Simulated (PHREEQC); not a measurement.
PHREEQC input (ion-association model, phreeqc.dat):

```
SOLUTION 1
  temp 25
  pressure 300
  units mol/kgw
  pH 7 charge
  N(5) 0.56
  Cu(2) 0.28
  Cl 0.0013
  S(6) 0.05
  Na 0.1
  C(4) 1 CO2(g) -3.4
END
```

Output (species under 1e-08 mol/kgw left out):

```
Initial solution 1.

-----------------------------Solution composition------------------------------

	Elements           Molality       Moles

	C(4)              7.538e-06   7.538e-06  Equilibrium with CO2(g)
	Cl                1.300e-03   1.300e-03
	Cu(2)             2.800e-01   2.800e-01
	N(5)              5.600e-01   5.600e-01
	Na                1.000e-01   1.000e-01
	S(6)              5.000e-02   5.000e-02

----------------------------Description of solution----------------------------

                                       pH  =   3.108      Charge balance
                                       pe  =   4.000
    Specific Conductance (µS/cm,  25°C)  = 43029
                        Density (g/cm³)  =   1.05785
                               Volume (L)  =   1.00172
                        Activity of water  =   0.984
                 Ionic strength (mol/kgw)  =   8.819e-01
                       Mass of water (kg)  =   1.000e+00
                 Total alkalinity (eq/kg)  =  -1.300e-03
                       Total CO2 (mol/kg)  =   7.538e-06
                       Temperature (°C)  =  25.00
                           Pressure (atm)  = 300.00
                  Electrical balance (eq)  =   1.770e-11
 Percent error, 100*(Cat-|An|)/(Cat+|An|)  =   0.00
                               Iterations  =  11
                                  Total H  = 1.110137e+02
                                  Total O  = 5.738623e+01

----------------------------Distribution of species----------------------------

                                               Log       Log       Log    mole V
   Species          Molality    Activity  Molality  Activity     Gamma  cm³/mol

   H+              1.039e-03   7.792e-04    -2.983    -3.108    -0.125      0.00
   H2O             5.551e+01   9.836e-01     1.744    -0.007     0.000     17.83
C(4)          7.538e-06
   CO2             7.272e-06   8.909e-06    -5.138    -5.050     0.088     34.29
   CuHCO3+         2.556e-07   1.982e-07    -6.592    -6.703    -0.110     (0)
   HCO3-           1.013e-08   6.736e-09    -7.994    -8.172    -0.177     27.78
Cl            1.300e-03
   Cl-             1.141e-03   7.071e-04    -2.943    -3.151    -0.208     19.01
   CuCl+           1.590e-04   9.775e-05    -3.798    -4.010    -0.211      2.17
   CuCl2           2.686e-08   3.291e-08    -7.571    -7.483     0.088     31.02
Cu(2)         2.800e-01
   Cu+2            2.536e-01   5.515e-02    -0.596    -1.258    -0.663    -22.66
   CuSO4           2.621e-02   3.211e-02    -1.582    -1.493     0.088     13.09
   CuCl+           1.590e-04   9.775e-05    -3.798    -4.010    -0.211      2.17
   CuOH+           1.068e-06   6.563e-07    -5.971    -6.183    -0.211     (0)
   Cu2(OH)2+2      5.215e-07   1.885e-07    -6.283    -6.725    -0.442     (0)
   CuHCO3+         2.556e-07   1.982e-07    -6.592    -6.703    -0.110     (0)
   CuCl2           2.686e-08   3.291e-08    -7.571    -7.483     0.088     31.02
N(5)          5.600e-01
   NO3-            5.600e-01   3.184e-01    -0.252    -0.497    -0.245     30.02
Na            1.000e-01
   Na+             9.814e-02   7.162e-02    -1.008    -1.145    -0.137      0.49
   NaSO4-          1.865e-03   1.240e-03    -2.729    -2.907    -0.177     20.54
S(6)          5.000e-02
   CuSO4           2.621e-02   3.211e-02    -1.582    -1.493     0.088     13.09
   SO4-2           2.166e-02   3.609e-03    -1.664    -2.443    -0.778     16.48
   NaSO4-          1.865e-03   1.240e-03    -2.729    -2.907    -0.177     20.54
   HSO4-           2.632e-04   2.041e-04    -3.580    -3.690    -0.110     40.40

------------------------------Saturation indices-------------------------------

  Phase               SI** log IAP   log K(298 K, 300 atm)

  CO2(g)           -3.40     -5.05   -1.65  CO2	 Pressure   0.0 atm, phi 1.000
  H2(g)           -14.27    -17.52   -3.25  H2
  H2O(g)           -1.42     -0.01    1.41  H2O
  Halite           -5.91     -4.30    1.61  NaCl
  O2(g)           -54.58    -57.63   -3.05  O2

**For a gas, SI = log10(fugacity). Fugacity = pressure * phi / 1 atm.
  For ideal gases, phi = 1.
```

This is a speciation only: nothing precipitates in the calculation. Caution: at this ionic strength the ion-association model is outside its range; a Pitzer model would be the better tool where its parameters exist. Under pressure, the constants of complexes without a molar volume in the database are unreliable. Rows of some solids may be left out of the saturation table. The pe isn't typed and stays at its default of 4, so the indices of metals, sulfur and redox gases mean little. Solids without a molar volume get a wrong pressure term in the table.
